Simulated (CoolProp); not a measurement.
A single-stage vapour-compression cycle with the fluid: evaporating at 305.15 K (dew point), condensing at 369.15 K (bubble point), superheat 0 K, subcooling 2 K, compressor efficiency 0.9, no pressure losses. The same conditions are run with several fluids, on thermodynamics alone (safety and materials aside).

Computed with CoolProp (reference Helmholtz-energy equation of state of each fluid (n-pentane: Thol 2019; isopentane: Lemmon 2006; isohexane: Lemmon 2006; dimethyl ether: Wu 2011; benzene: Thol 2012; R123: Younglove 1994)).

```
fluid           cooling COP  pressure ratio  discharge temperature (K)  refrigerating effect (kJ/kg)  volumetric capacity (kJ/m³)
--------------  -----------  --------------  -------------------------  ----------------------------  ---------------------------
n-pentane              3.02            6.15                      369.2                           205                          534
isopentane             2.92            5.67                      369.2                           185                          646
isohexane              3.01            7.46                      369.1                           192                          250
dimethyl ether         2.82            4.25                      383.3                           219                         3300
benzene                3.59            9.29                      380.4                           314                          169
R123                   3.14            6.10                      369.2                           102                          758
```

The compression ends wet for: n-pentane; isopentane; isohexane; R123.
